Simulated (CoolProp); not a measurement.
The fluid at 293.15 K and 1.54 MPa (liquid) is heated at constant pressure to 414.3 K. The same conditions are run with several fluids, on thermodynamics alone (safety and materials aside).

Model: reference Helmholtz-energy equation of state of each fluid (propylene: Lemmon 2013; isohexane: Lemmon 2006; p-xylene: Zhou 2012; isopentane: Lemmon 2006; isobutene: Lemmon 2005), in CoolProp.

**Question.** Rank propylene, isohexane, p-xylene, isopentane, isobutene by heat (kJ/kg), highest first.

**Answer.** propylene (567), isobutene (563), isopentane (535), isohexane (306), p-xylene (231)

```json
[
 {"fluid": "propylene", "final phase": "gas", "final density (kg/m³)": "20.5"},
 {"fluid": "isohexane", "final phase": "liquid", "final density (kg/m³)": "526"},
 {"fluid": "p-xylene", "final phase": "liquid", "final density (kg/m³)": "753"},
 {"fluid": "isopentane", "final phase": "gas", "final density (kg/m³)": "45.5"},
 {"fluid": "isobutene", "final phase": "gas", "final density (kg/m³)": "29.6"}
]
```
